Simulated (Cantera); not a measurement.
Input (Python, Cantera) and output of one run.

```python
import numpy as np
import cantera as ct

gas_names = """
    C CCL CCL2 CCL3 CCL4 CH CHCL CHCL3 CH2 CH2CL2 CH3 CH3CL CH4 C2 C2CL2 C2CL4 C2CL6 C2H C2HCL
    C2H2,acetylene C2H2,vinylidene C2H3,vinyl C2H4 C2H5 C2H6 C3 C3H3,propargyl C3H4,allene C3H4,propyne
    C3H4,cyclo- C3H5,allyl C3H6,propylene C3H6,cyclo- C3H7,n-propyl C3H7,i-propyl C3H8 C4 C4H2
    C4H4,1,3-cyclo- C4H6,butadiene C4H6,2-butyne C4H6,cyclo- C4H8,1-butene C4H8,cis2-buten
    C4H8,tr2-butene C4H8,isobutene C4H8,cyclo- C4H9,n-butyl C4H9,i-butyl C4H9,s-butyl C4H9,t-butyl
    C4H10,isobutane C4H10,n-butane C5 C5H6,1,3cyclo- C5H8,cyclo- C5H10,1-pentene C5H10,cyclo-
    C5H11,pentyl C5H11,t-pentyl C5H12,n-pentane C5H12,i-pentane CH3C(CH3)2CH3 C6H2 C6H5,phenyl C6H6
    C6H10,cyclo- C6H12,1-hexene C6H12,cyclo- C6H13,n-hexyl C7H7,benzyl C7H8 C7H14,1-heptene
    C7H15,n-heptyl C7H16,n-heptane C8H8,styrene C8H10,ethylbenz C8H16,1-octene C8H17,n-octyl
    C8H18,isooctane C8H18,n-octane C9H19,n-nonyl C10H8,naphthale C10H21,n-decyl C12H9,o-bipheny
    C12H10,bipheny CL CL2 H HCL H2 Si SiC SiC2 SiC4H12 SiCL SiCL2 SiCL3 SiCL4 SiH SiHCL3 SiH2 SiH2CL2
    SiH3 SiH3CL SiH4 Si2 Si2C Si3
""".split()
cond_names = """
    C(gr) C6H6(L) C7H8(L) C8H18(L),n-octa Si(cr) Si(L) SiC(b)
""".split()


def load(file, names, dense=False):
    # The tables refer to 1 bar. Condensed volumes are neglected.
    table = {s.name: s for s in ct.Species.list_from_file(file)}
    out = []
    for n in names:
        d = dict(table[n].input_data)
        d["thermo"] = dict(d["thermo"], **{"reference-pressure": 1e5})
        if dense:
            d["equation-of-state"] = {"model": "constant-volume", "density": "1e6 g/cm^3"}
        out.append(ct.Species.from_dict(d))
    return out


gas = ct.Solution(thermo="ideal-gas", species=load("nasa_gas.yaml", gas_names))
cond = {s.name: ct.Solution(thermo="fixed-stoichiometry", species=[s], name=s.name)
        for s in load("nasa_condensed.yaml", cond_names, dense=True)}
atoms = {
    'SiHCl3': {'Si': 1, 'H': 1, 'CL': 3},
    'C2H4': {'C': 2, 'H': 4},
    'H2': {'H': 2},
}
top_T = {'C(gr)': 4500, 'SiC(b)': 3050}  # K; cautious upper limits of use, not melting points


def equilibrate(T, P, feed):
    n = {}
    for name, mol in feed.items():
        for a, k in atoms[name].items():
            n[a] = n.get(a, 0.0) + k * mol
    gas.TPX = T, P, n
    mass = sum(n.values()) * gas.mean_molecular_weight
    gas.equilibrate("TP")
    valid = [c for c in cond.values() if c.min_temp <= T <= top_T.get(c.name, c.max_temp)]
    mix = ct.Mixture([(gas, mass / gas.mean_molecular_weight)] + [(c, 0.0) for c in valid])
    mix.T, mix.P = T, P
    mix.equilibrate("TP", solver="vcs", rtol=1e-11, max_steps=5000)
    return mix


results = []
feed = {'SiHCl3': 1, 'C2H4': 0.5, 'H2': 900}  # mol
P = 6500  # Pa
for T in [1323, 1473, 1623, 1773, 1923, 2073, 2223, 2373, 2523, 2673]:
    mix = equilibrate(T, P, feed)
    results.append((T, P, feed, dict(zip(mix.species_names, mix.species_moles))))

top = {s: max(r[3][s] / sum(r[3][g] for g in gas_names) for r in results) for s in gas_names}
cols = sorted((s for s in top if top[s] > 1e-05), key=lambda s: -top[s])[:5]
seen = [c for c in cond_names if any(r[3].get(c, 0) > 1e-12 for r in results)]
print("log10 of partial pressures in bar; condensed amounts in mol")
print(f"{'T/K':>10s}" + "".join(f"{s[:9]:>10s}" for s in cols + seen))
for T, P, feed, n in results:
    ng = sum(n[g] for g in gas_names)
    print(f"{T:10.4g}" + "".join(f"{np.log10(max(n[s] / ng * P / 1e5, 1e-99)):10.3f}" for s in cols)
          + "".join(f"{n.get(c, 0):10.4g}" for c in seen))
```

Result:

```
log10 of partial pressures in bar; condensed amounts in mol
       T/K        H2         H       HCL        Si C2H2,acet    SiC(b)
      1323    -1.189    -6.394    -3.667   -10.716   -10.899    0.9939
      1473    -1.189    -5.492    -3.667    -8.993    -9.280    0.9939
      1623    -1.189    -4.755    -3.667    -7.621    -7.904    0.9932
      1773    -1.189    -4.140    -3.668    -6.526    -6.680    0.9865
      1923    -1.190    -3.621    -3.669    -5.568    -5.720    0.9377
      2073    -1.193    -3.177    -3.673    -4.736    -4.931    0.6492
      2223    -1.200    -2.793    -3.681    -4.244    -4.479         0
      2373    -1.213    -2.461    -3.696    -4.211    -4.475         0
      2523    -1.237    -2.174    -3.724    -4.205    -4.486         0
      2673    -1.276    -1.928    -3.770    -4.213    -4.511         0
```

Method: chemical equilibrium by Gibbs-energy minimisation in Cantera with the NASA 1993 tables (ideal gas, pure condensed phases). Gases not in the tables: Si2H6 and higher silanes.
